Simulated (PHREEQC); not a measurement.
PHREEQC input (ion-association model, phreeqc.dat):

```
SOLUTION 1
  temp 20
  units mol/kgw
  pH 7 charge
  Cl 0.0532
  K 0.076
END
```

Output:

```
Initial solution 1.

-----------------------------Solution composition------------------------------

	Elements           Molality       Moles

	Cl                5.320e-02   5.320e-02
	K                 7.600e-02   7.600e-02

----------------------------Description of solution----------------------------

                                       pH  =  12.418      Charge balance
                                       pe  =   4.000
    Specific Conductance (µS/cm,  20°C)  = 10699
                        Density (g/cm³)  =   1.00188
                               Volume (L)  =   1.00336
                        Activity of water  =   0.997
                 Ionic strength (mol/kgw)  =   7.600e-02
                       Mass of water (kg)  =   1.000e+00
                 Total alkalinity (eq/kg)  =   2.280e-02
                       Temperature (°C)  =  20.00
                  Electrical balance (eq)  =  -1.701e-11
 Percent error, 100*(Cat-|An|)/(Cat+|An|)  =  -0.00
                               Iterations  =   6
                                  Total H  = 1.110352e+02
                                  Total O  = 5.552902e+01

----------------------------Distribution of species----------------------------

                                               Log       Log       Log    mole V
   Species          Molality    Activity  Molality  Activity     Gamma  cm³/mol

   OH-             2.280e-02   1.786e-02    -1.642    -1.748    -0.106     -4.03
   H+              4.562e-13   3.822e-13   -12.341   -12.418    -0.077      0.00
   H2O             5.551e+01   9.974e-01     1.744    -0.001     0.000     18.05
Cl            5.320e-02
   Cl-             5.320e-02   4.190e-02    -1.274    -1.378    -0.104     18.13
H(0)          2.138e-36
   H2              1.069e-36   1.088e-36   -35.971   -35.963     0.008     28.61
K             7.600e-02
   K+              7.600e-02   5.971e-02    -1.119    -1.224    -0.105      9.03
O(0)          1.574e-22
   O2              7.868e-23   8.007e-23   -22.104   -22.097     0.008     29.98

------------------------------Saturation indices-------------------------------

  Phase               SI** log IAP   log K(293 K,   1 atm)

  H2(g)           -32.88    -35.96   -3.09  H2
  H2O(g)           -1.63     -0.00    1.63  H2O
  O2(g)           -19.24    -22.10   -2.85  O2
  Sylvite          -3.48     -2.60    0.87  KCl

**For a gas, SI = log10(fugacity). Fugacity = pressure * phi / 1 atm.
  For ideal gases, phi = 1.
```

No solid was allowed to form. Complexes and solids missing from the database can't appear. Rows of some solids may be left out of the saturation table. The pe isn't typed and stays at its default of 4, so the indices of metals, sulfur and redox gases mean little.
